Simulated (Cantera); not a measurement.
A perfectly stirred reactor is fed with C₂H₄ : O₂ : N₂ = 0.0062 : 0.0026 : 1 (molar parts), at 1.01 bar; it is held at 1450 K, and followed from long to short residence time.

Detailed kinetics in Cantera: GRI-Mech 3.0 (53 species, 325 reactions). GRI-Mech 3.0 was tuned for natural gas; its chemistry of ethylene as a main component is partial and can be far from experiment. GRI-Mech 3.0 stops at C3 and has no aromatics, soot or wall deposition, so with more carbon than oxygen in the feed, carbon stays in small species such as C2H2 where larger ones or solid carbon would form.

x: mole fraction; the columns are a selection and need not sum to one.

```csv
τ (s),x C₂H₄,x O₂,x C₂H₆,x OH,x NO,x HCN
13,2.97e-5,2.33e-5,4.29e-7,[?],9.90e-9,8.26e-7
2.9,5.88e-5,5.40e-5,9.55e-7,[?],1.87e-8,1.22e-6
0.63,0.000121,0.000112,1.87e-6,[?],3.99e-8,1.97e-6
0.14,0.000245,0.000211,3.16e-6,[?],9.31e-8,3.25e-6
0.030,0.000506,0.000388,4.80e-6,[?],2.07e-7,4.84e-6
0.0067,0.00106,0.000682,6.65e-6,[?],3.52e-7,5.26e-6
0.0015,0.00223,0.00117,8.79e-6,[?],3.94e-7,3.53e-6
```

**Question.** Some entries are withheld; supply them.

**Answer.** 
- 13, x OH: 1.30e-8
- 2.9, x OH: 2.97e-8
- 0.63, x OH: 7.27e-8
- 0.14, x OH: 1.84e-7
- 0.030, x OH: 4.90e-7
- 0.0067, x OH: 1.26e-6
- 0.0015, x OH: 3.05e-6
